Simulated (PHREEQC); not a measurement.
A made-up water analysis in mg/kgw, 20 °C, pH 3.25, pe 12.6:

```tsv
constituent	mg/kgw
Na	609
K	205
Ca	174
Mg	371
Cl	131
S(6) as SO4	4500
Mn(2)	1.93
Fe(3)	583
O(0) (dissolved oxygen)	8.32
Sr	3.33
Pb	8.67
```

Cl is adjusted to close the charge balance.
Valence states are taken as typed.

The numbers come from PHREEQC with the ion-association model, wateq4f.dat.

Each row changes one thing in this solution. No solid was allowed to form.

```
case                                             ionic strength (mol/kgw)  SO4-2 (mol/kgw)  Na+ (mol/kgw)  Mg+2 (mol/kgw)  MgSO4 (mol/kgw)  FeSO4+ (mol/kgw)  SI of Gypsum (CaSO4:2H2O)  SI of Celestite (SrSO4)
-----------------------------------------------  ------------------------  ---------------  -------------  --------------  ---------------  ----------------  -------------------------  -----------------------
as made                                                             0.109           0.0273         0.0253         0.00848          0.00677           0.00614                      -0.43                    -0.44
Mg from 371 to 742 mg/kgw                                           0.144           0.0246         0.0255          0.0190           0.0115           0.00539                      -0.51                    -0.51
all concentrations times 2 at the same typed pH                     0.211           0.0511         0.0495          0.0153           0.0152            0.0109                      -0.08                    -0.08
Fe(3) from 583 to 1750 mg/kgw                                       0.200           0.0259         0.0255          0.0100          0.00522           0.00953                      -0.55                    -0.56
```

Some of these states are supersaturated (in Jarosite-K, Jarosite-Na, for instance).
